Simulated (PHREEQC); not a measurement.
Model water analysis in mg/kgw, 25 °C, pH 3.94, pe 8.2:

```tsv
constituent	mg/kgw
Na	832
K	616
Ca	150
Mg	51.2
Cl	378
S(6) as SO4	2520
Fe(3)	6.8
Cu(2)	3.42
```

Na is adjusted to close the charge balance.
Valence states are taken as typed.

The numbers come from PHREEQC with the ion-association model, phreeqc.dat.

Question: Give the saturation index SI = log(IAP/K) of Goethite (FeOOH), Hematite (Fe2O3), Sylvite (KCl), before anything precipitates. Which could form?

Answer: Goethite +6.22; Hematite +14.44; Sylvite -4.91. Supersaturated: Goethite, Hematite. (pH 3.94.)

A positive SI says that a solid can form, not how fast.
